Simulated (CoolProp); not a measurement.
A simple Rankine cycle with 1-butene: condensing at 310.15 K, boiler at 2.06 MPa, turbine inlet 420.7 K, turbine efficiency 0.8, pump efficiency 0.8, no recuperator. Each further row changes one setting.

Computed with CoolProp (reference Helmholtz-energy equation of state, Lemmon 2005). It is a short technical equation, of lower accuracy than the large ones.

```csv
case,thermal efficiency (%),net work (kJ/kg),heat in (kJ/kg),turbine exit temperature (K),volume ratio over the turbine
as stated,11.8,?,514,369.5,5.10
turbine inlet 440.7 K,11.7,65.9,561,391.2,4.99
condensing temperature 302.15 K,13.1,69.8,?,363.4,6.37
boiler pressure 1.44 MPa,9.5,50.6,?,383.6,3.43
turbine efficiency 0.7,?,52.7,514,?,5.17
```

Task: What belongs in the gaps?

Result: 
- as stated, net work (kJ/kg): 60.8
- condensing temperature 302.15 K, heat in (kJ/kg): 533
- boiler pressure 1.44 MPa, heat in (kJ/kg): 531
- turbine efficiency 0.7, thermal efficiency (%): 10.3
- turbine efficiency 0.7, turbine exit temperature (K): 373.8
